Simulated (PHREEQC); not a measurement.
PHREEQC input (ion-association model, phreeqc.dat):

```
SOLUTION 1
  temp 25
  units mol/kgw
  pH 7 charge
  C(4) 0.062
  K 0.062
  F 0.00058
  Na 0.00058
END
```

Output (species under 1e-12 mol/kgw left out):

```
Initial solution 1.

-----------------------------Solution composition------------------------------

	Elements           Molality       Moles

	C(4)              6.200e-02   6.200e-02
	F                 5.800e-04   5.800e-04
	K                 6.200e-02   6.200e-02
	Na                5.800e-04   5.800e-04

----------------------------Description of solution----------------------------

                                       pH  =   8.159      Charge balance
                                       pe  =   4.000
    Specific Conductance (µS/cm,  25°C)  = 6351
                        Density (g/cm³)  =   1.00114
                               Volume (L)  =   1.00507
                        Activity of water  =   0.998
                 Ionic strength (mol/kgw)  =   6.332e-02
                       Mass of water (kg)  =   1.000e+00
                 Total alkalinity (eq/kg)  =   6.200e-02
                       Total CO2 (mol/kg)  =   6.200e-02
                       Temperature (°C)  =  25.00
                  Electrical balance (eq)  =  -9.991e-12
 Percent error, 100*(Cat-|An|)/(Cat+|An|)  =  -0.00
                               Iterations  =   6
                                  Total H  = 1.110729e+02
                                  Total O  = 5.569146e+01

----------------------------Distribution of species----------------------------

                                               Log       Log       Log    mole V
   Species          Molality    Activity  Molality  Activity     Gamma  cm³/mol

   OH-             1.830e-06   1.455e-06    -5.737    -5.837    -0.100     -3.83
   H+              8.221e-09   6.940e-09    -8.085    -8.159    -0.074      0.00
   H2O             5.551e+01   9.979e-01     1.744    -0.001     0.000     18.07
C(4)          6.200e-02
   HCO3-           6.047e-02   4.930e-02    -1.218    -1.307    -0.089     25.03
   CO2             7.596e-04   7.708e-04    -3.119    -3.113     0.006     34.43
   CO3-2           7.543e-04   3.331e-04    -3.122    -3.477    -0.355     -4.41
   NaHCO3          1.250e-05   1.268e-05    -4.903    -4.897     0.006      1.80
   NaCO3-          3.515e-06   2.838e-06    -5.454    -5.547    -0.093     -0.53
   (CO2)2          1.075e-08   1.090e-08    -7.969    -7.962     0.006     68.87
F             5.800e-04
   F-              5.799e-04   4.611e-04    -3.237    -3.336    -0.100     -1.11
   NaF             1.196e-07   1.214e-07    -6.922    -6.916     0.006      7.26
   HF              4.729e-09   4.799e-09    -8.325    -8.319     0.006     12.50
   HF2-            1.051e-11   8.490e-12   -10.978   -11.071    -0.093     22.27
K             6.200e-02
   K+              6.200e-02   4.941e-02    -1.208    -1.306    -0.099      9.19
Na            5.800e-04
   Na+             5.639e-04   4.575e-04    -3.249    -3.340    -0.091     -1.17
   NaHCO3          1.250e-05   1.268e-05    -4.903    -4.897     0.006      1.80
   NaCO3-          3.515e-06   2.838e-06    -5.454    -5.547    -0.093     -0.53
   NaF             1.196e-07   1.214e-07    -6.922    -6.916     0.006      7.26

------------------------------Saturation indices-------------------------------

  Phase               SI** log IAP   log K(298 K,   1 atm)

  CO2(g)           -1.64     -3.11   -1.47  CO2
  H2(g)           -24.37    -27.47   -3.10  H2
  H2O(g)           -1.50     -0.00    1.50  H2O
  O2(g)           -34.55    -37.45   -2.89  O2

**For a gas, SI = log10(fugacity). Fugacity = pressure * phi / 1 atm.
  For ideal gases, phi = 1.
```

This is a speciation only: nothing precipitates in the calculation. Rows of some solids may be left out of the saturation table. The pe isn't typed and stays at its default of 4, so the indices of metals, sulfur and redox gases mean little.
